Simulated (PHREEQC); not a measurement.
PHREEQC input (ion-association model, wateq4f.dat):

```
SOLUTION 1
  temp 25
  units mol/kgw
  pH 7 charge
  As(5) 0.0076
  Na 0.0152
  Br 0.27
  N(-3) 0.270039
  S(6) 3.9e-05
  C(4) 1 CO2(g) -1
END
```

Output:

```
Initial solution 1.

-----------------------------Solution composition------------------------------

	Elements           Molality       Moles

	As(5)             7.600e-03   7.600e-03
	Br                2.700e-01   2.700e-01
	C(4)              8.217e-03   8.217e-03  Equilibrium with CO2(g)
	N(-3)             2.700e-01   2.700e-01
	Na                1.520e-02   1.520e-02
	S(6)              3.900e-05   3.900e-05

----------------------------Description of solution----------------------------

                                       pH  =   6.384      Charge balance
                                       pe  =   4.000
                        Activity of water  =   0.990
                 Ionic strength (mol/kgw)  =   2.872e-01
                       Mass of water (kg)  =   1.000e+00
                 Total alkalinity (eq/kg)  =   7.561e-03
                       Total CO2 (mol/kg)  =   8.217e-03
                       Temperature (°C)  =  25.00
                  Electrical balance (eq)  =  -1.257e-12
 Percent error, 100*(Cat-|An|)/(Cat+|An|)  =  -0.00
                               Iterations  =   9
                                  Total H  = 1.121103e+02
                                  Total O  = 5.555824e+01

----------------------------Distribution of species----------------------------

                                               Log       Log       Log    mole V
   Species          Molality    Activity  Molality  Activity     Gamma  cm³/mol

   H+              5.275e-07   4.135e-07    -6.278    -6.384    -0.106      0.00
   OH-             3.539e-08   2.398e-08    -7.451    -7.620    -0.169     (0)
   H2O             5.551e+01   9.903e-01     1.744    -0.004     0.000     18.07
As(5)         7.600e-03
   H2AsO4-         5.343e-03   3.925e-03    -2.272    -2.406    -0.134     (0)
   HAsO4-2         2.256e-03   6.567e-04    -2.647    -3.183    -0.536     (0)
   H3AsO4          3.030e-07   3.238e-07    -6.519    -6.490     0.029     (0)
   AsO4-3          5.716e-08   3.556e-09    -7.243    -8.449    -1.206     (0)
Br            2.700e-01
   Br-             2.700e-01   1.983e-01    -0.569    -0.703    -0.134     (0)
C(4)          8.217e-03
   HCO3-           5.008e-03   3.627e-03    -2.300    -2.440    -0.140     (0)
   CO2             3.187e-03   3.405e-03    -2.497    -2.468     0.029     (0)
   NaHCO3          2.105e-05   2.249e-05    -4.677    -4.648     0.029     (0)
   CO3-2           1.495e-06   4.114e-07    -5.825    -6.386    -0.560     (0)
   NaCO3-          1.166e-07   8.446e-08    -6.933    -7.073    -0.140     (0)
H(0)          2.265e-24
   H2              1.133e-24   1.210e-24   -23.946   -23.917     0.029     (0)
N(-3)         2.700e-01
   NH4+            2.697e-01   1.981e-01    -0.569    -0.703    -0.134     (0)
   NH3             2.731e-04   2.731e-04    -3.564    -3.564     0.000     (0)
   NH4SO4-         1.840e-05   1.317e-05    -4.735    -4.881    -0.145     (0)
Na            1.520e-02
   Na+             1.518e-02   1.103e-02    -1.819    -1.958    -0.139     (0)
   NaHCO3          2.105e-05   2.249e-05    -4.677    -4.648     0.029     (0)
   NaSO4-          3.936e-07   2.850e-07    -6.405    -6.545    -0.140     (0)
   NaCO3-          1.166e-07   8.446e-08    -6.933    -7.073    -0.140     (0)
O(0)          0.000e+00
   O2              0.000e+00   0.000e+00   -44.583   -44.554     0.029     (0)
S(6)          3.900e-05
   SO4-2           2.021e-05   5.158e-06    -4.695    -5.287    -0.593     (0)
   NH4SO4-         1.840e-05   1.317e-05    -4.735    -4.881    -0.145     (0)
   NaSO4-          3.936e-07   2.850e-07    -6.405    -6.545    -0.140     (0)
   HSO4-           2.946e-10   2.074e-10    -9.531    -9.683    -0.153     (0)

------------------------------Saturation indices-------------------------------

  Phase               SI** log IAP   log K(298 K,   1 atm)

  As2O5(cr)       -21.19    -12.97    8.23  As2O5
  CO2(g)           -1.00     -2.47   -1.47  CO2
  H2(g)           -20.77    -23.92   -3.15  H2
  H2O(g)           -1.51     -0.00    1.51  H2O
  Mirabilite       -8.13     -9.25   -1.11  Na2SO4:10H2O
  Nahcolite        -3.85     -4.40   -0.55  NaHCO3
  Natron           -9.03    -10.34   -1.31  Na2CO3:10H2O
  NH3(g)           -5.33     -3.56    1.77  NH3
  O2(g)           -41.66    -44.55   -2.89  O2
  Thenardite       -9.02     -9.20   -0.18  Na2SO4
  Thermonatrite   -10.43    -10.31    0.12  Na2CO3:H2O
  Trona           -13.91    -14.71   -0.80  NaHCO3:Na2CO3:2H2O

**For a gas, SI = log10(fugacity). Fugacity = pressure * phi / 1 atm.
  For ideal gases, phi = 1.
```

No solid was allowed to form. Species that the database lacks are ignored. Rows of some solids may be left out of the saturation table. The pe isn't typed and stays at its default of 4, so the indices of metals, sulfur and redox gases mean little.
